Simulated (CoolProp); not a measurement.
A single-stage vapour-compression cycle with the fluid: evaporating at 242.15 K (dew point), condensing at 306.15 K (bubble point), superheat 0 K, subcooling 5 K, compressor efficiency 0.8, no pressure losses. The same conditions are run with several fluids, on thermodynamics alone (safety and materials aside).

The numbers come from the reference Helmholtz-energy equation of state of each fluid (sulfur hexafluoride: Guder 2009; trans-2-butene: Lemmon 2005; 1-butene: Lemmon 2005; R124: de Vries 1995; vinyl chloride: Thol 2022; R125: Lemmon 2005) in CoolProp.

```tsv
fluid	cooling COP	pressure ratio	discharge temperature (K)	refrigerating effect (kJ/kg)	volumetric capacity (kJ/m³)
sulfur hexafluoride	1.56	5.98	313.4	41.2	1610
trans-2-butene	2.46	12.0	329.0	302	213
1-butene	2.44	10.9	328.6	285	280
R124	2.32	11.5	318.9	111	325
vinyl chloride	2.50	10.5	376.1	281	419
R125	1.97	7.73	316.9	80.1	1130
```
